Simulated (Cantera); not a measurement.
Feed: 1 mol acetone, 0.076 mol CO₂, 1.4 mol O₂, at 1698.15 K and 24.0 mbar.

Cantera equilibrium calculation (NASA polynomials, part measured and part estimated; ideal gas, pure solids and liquids). Candidate condensed phases: C, C₆H₆, C₇H₈, C₈H₁₈, H₂O; 110 gas species. The feed counts by its element totals alone. Rates play no part.

Base state: CO 0.468, H₂ 0.387, H₂O 0.106, CO₂ 0.0378, H 0.000581 (mole fractions); condensed: gas only.

Problem. What changes in the equilibrium state with this change: acetone replaced by C₂H₅OH?

Solution. 
```
species    before     after
-------  --------  --------
CO          0.468     0.322
H₂          0.387     0.308
H₂O         0.106     0.283
CO₂        0.0378    0.0867
OH        8.22e-6   2.45e-5
H        0.000581  0.000519
```

Problem. What changes in the equilibrium state with this change: O₂ from 1.4 to 0.78 mol?

Solution. 
```tsv
species	before	after
H₂	0.387	0.525
CO	0.468	0.475
H	0.000581	0.000677
H₂O	0.106	2.91e-6
CO₂	0.0378	7.73e-7
C₂H₂ (acetylene)	<1e-9	3.79e-5
C(graphite), mol	0	0.364
```

Problem. What changes in the equilibrium state with this change: O₂ from 1.4 to 0.38 mol?

Solution. 
| species | before | after |
|---|---|---|
| H₂ | 0.387 | 0.610 |
| CO | 0.468 | 0.389 |
| H | 0.000581 | 0.000730 |
| H₂O | 0.106 | 2.78e-6 |
| CO₂ | 0.0378 | 5.20e-7 |
| C₂H₂ (acetylene) | <1e-9 | 4.40e-5 |
| C(graphite), mol | 0 | 1.16 |
